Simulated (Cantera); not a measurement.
A perfectly stirred reactor is fed with C2H4 : O2 : N2 = 1 : 4.17 : 41.7 (molar parts), equivalence ratio 0.72, at 100000 Pa; it is adiabatic with a 725 K inlet, and is followed from long to short residence time, starting on the burning branch (τ in s: 0.38, 0.13, 0.047, 0.017, 0.0058, 0.0021, 0.00072, 0.00026, 9e-05, 3.2e-05, 1.1e-05).

Model: GRI-Mech 3.0 (53 species, 325 reactions), integrated in Cantera. GRI-Mech 3.0 was tuned for natural gas; its chemistry of ethylene as a main component is partial and can be far from experiment.

x: mole fraction; the columns are a selection and need not sum to one.

| τ (s) | T (K) | x C2H4 | x O2 | x H2O2 | x C2H | x HCO | x H2O | x CO2 |
|---|---|---|---|---|---|---|---|---|
| 0.38 | 1535 | 3.70e-6 | 0.0250 | … | 4.15e-10 | 4.84e-9 | 0.0424 | 0.0424 |
| 0.13 | 1531 | 6.61e-6 | 0.0251 | … | 7.41e-10 | 1.55e-8 | 0.0423 | 0.0421 |
| 0.047 | 1524 | 1.13e-5 | 0.0253 | … | 1.24e-9 | 4.72e-8 | 0.0421 | 0.0416 |
| 0.017 | 1513 | 1.94e-5 | 0.0258 | … | 2.01e-9 | 1.42e-7 | 0.0417 | 0.0407 |
| 0.0058 | 1491 | 3.57e-5 | 0.0267 | … | 3.29e-9 | 4.47e-7 | 0.0411 | 0.0389 |
| 0.0021 | 1456 | 7.08e-5 | 0.0283 | … | 5.22e-9 | 1.27e-6 | 0.0402 | 0.0358 |
| 0.00072 | 1392 | 0.000197 | 0.0321 | … | 8.72e-9 | 3.77e-6 | 0.0388 | 0.0292 |
| 0.00026 | 725 | 0.0213 | 0.0890 | <1e-12 | <1e-12 | <1e-12 | <1e-12 | <1e-12 |
| 9.0e-5 | 725 | 0.0213 | 0.0890 | <1e-12 | <1e-12 | <1e-12 | <1e-12 | <1e-12 |
| 3.2e-5 | 725 | 0.0213 | 0.0890 | <1e-12 | <1e-12 | <1e-12 | <1e-12 | <1e-12 |
| 1.1e-5 | 725 | 0.0213 | 0.0890 | <1e-12 | <1e-12 | <1e-12 | <1e-12 | <1e-12 |

Problem. Some entries are withheld; supply them.

Solution. 
- 0.38, x H2O2: 5.27e-8
- 0.13, x H2O2: 8.68e-8
- 0.047, x H2O2: 1.36e-7
- 0.017, x H2O2: 2.09e-7
- 0.0058, x H2O2: 3.25e-7
- 0.0021, x H2O2: 4.95e-7
- 0.00072, x H2O2: 8.10e-7
